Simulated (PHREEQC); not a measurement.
PHREEQC input (ion-association model, wateq4f.dat):

```
SOLUTION 1
  temp 20
  units mol/kgw
  pH 7 charge
  N(5) 0.023
  Cu(2) 0.0115
  S(6) 0.000138
  Na 6.6e-05
END
```

Output (species under 1e-12 mol/kgw left out):

```
Initial solution 1.

-----------------------------Solution composition------------------------------

	Elements           Molality       Moles

	Cu(2)             1.150e-02   1.150e-02
	N(5)              2.300e-02   2.300e-02
	Na                6.600e-05   6.600e-05
	S(6)              1.380e-04   1.380e-04

----------------------------Description of solution----------------------------

                                       pH  =   3.739      Charge balance
                                       pe  =   4.000
                        Activity of water  =   0.999
                 Ionic strength (mol/kgw)  =   3.470e-02
                       Mass of water (kg)  =   1.000e+00
                 Total alkalinity (eq/kg)  =  -2.100e-04
                       Temperature (°C)  =  20.00
                  Electrical balance (eq)  =   8.089e-15
 Percent error, 100*(Cat-|An|)/(Cat+|An|)  =   0.00
                               Iterations  =  11
                                  Total H  = 1.110126e+02
                                  Total O  = 5.557577e+01

----------------------------Distribution of species----------------------------

                                               Log       Log       Log    mole V
   Species          Molality    Activity  Molality  Activity     Gamma  cm³/mol

   H+              2.097e-04   1.823e-04    -3.678    -3.739    -0.061      0.00
   OH-             4.451e-11   3.722e-11   -10.352   -10.429    -0.078     (0)
   H2O             5.551e+01   9.994e-01     1.744    -0.000     0.000     18.05
Cu(2)         1.150e-02
   Cu+2            1.145e-02   6.066e-03    -1.941    -2.217    -0.276     (0)
   CuSO4           5.187e-05   5.229e-05    -4.285    -4.282     0.003     (0)
   CuOH+           3.959e-07   3.325e-07    -6.402    -6.478    -0.076     (0)
   Cu2(OH)2+2      5.782e-08   2.921e-08    -7.238    -7.535    -0.297     (0)
   Cu(OH)2         3.779e-09   3.809e-09    -8.423    -8.419     0.003     (0)
N(5)          2.300e-02
   NO3-            2.300e-02   1.915e-02    -1.638    -1.718    -0.080     (0)
Na            6.600e-05
   Na+             6.599e-05   5.576e-05    -4.181    -4.254    -0.073     (0)
   NaSO4-          1.393e-08   1.183e-08    -7.856    -7.927    -0.071     (0)
S(6)          1.380e-04
   SO4-2           8.529e-05   4.373e-05    -4.069    -4.359    -0.290     (0)
   CuSO4           5.187e-05   5.229e-05    -4.285    -4.282     0.003     (0)
   HSO4-           8.257e-07   6.965e-07    -6.083    -6.157    -0.074     (0)
   NaSO4-          1.393e-08   1.183e-08    -7.856    -7.927    -0.071     (0)

------------------------------Saturation indices-------------------------------

  Phase               SI** log IAP   log K(293 K,   1 atm)

  Antlerite        -4.34      3.95    8.29  Cu3(OH)4SO4
  Brochantite      -6.13      9.21   15.34  Cu4(OH)6SO4
  Chalcanthite     -3.92     -6.58   -2.66  CuSO4:5H2O
  Cu(OH)2          -3.57      5.26    8.83  Cu(OH)2
  Cu2(OH)3NO3      -4.39      5.06    9.46  Cu2(OH)3NO3
  CuOCuSO4        -13.29     -1.32   11.97  CuO:CuSO4
  CuSO4            -9.81     -6.58    3.24  CuSO4
  H2(g)           -15.48    -18.61   -3.13  H2
  H2O(g)           -1.64     -0.00    1.64  H2O
  Langite          -8.08      9.21   17.29  Cu4(OH)6SO4:H2O
  Mirabilite      -11.52    -12.87   -1.35  Na2SO4:10H2O
  O2(g)           -53.95    -56.81   -2.85  O2
  Tenorite         -2.55      5.26    7.81  CuO
  Thenardite      -12.69    -12.87   -0.17  Na2SO4

**For a gas, SI = log10(fugacity). Fugacity = pressure * phi / 1 atm.
  For ideal gases, phi = 1.
```

No solid was allowed to form. Species that the database lacks are ignored. Rows of some solids may be left out of the saturation table. The pe isn't typed and stays at its default of 4, so the indices of metals, sulfur and redox gases mean little.
